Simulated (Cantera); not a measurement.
Source: NASA polynomial tables (part measured, part estimated), evaluated in Cantera. Values are per mole of reaction as written; species without (g) are pure solids or liquids, kept so even where they would boil at 1 bar.

Cr₂O₃ + 2 N(g) → 2 CrN + 3 O(g)

```tsv
T (K)	ΔH° (kJ)	ΔS° (J/K)	ΔG° (kJ)	log10 K
1223	704.7	175.6	489.9	-20.92
1323	…	…	…	…
1423	704.8	175.7	454.8	-16.69
1523	705.0	175.8	437.2	-14.99
1623	…	…	…	…
1723	…	…	…	…
1823	705.4	176.1	384.4	-11.01
```

### Question
Some entries are withheld; supply them.

### Answer

- 1323, ΔH° (kJ): 704.7
- 1323, ΔS° (J/K): 175.7
- 1323, ΔG° (kJ): 472.3
- 1323, log10 K: -18.65
- 1623, ΔH° (kJ): 705.1
- 1623, ΔS° (J/K): 175.9
- 1623, ΔG° (kJ): 419.6
- 1623, log10 K: -13.50
- 1723, ΔH° (kJ): 705.3
- 1723, ΔS° (J/K): 176.0
- 1723, ΔG° (kJ): 402.0
- 1723, log10 K: -12.19
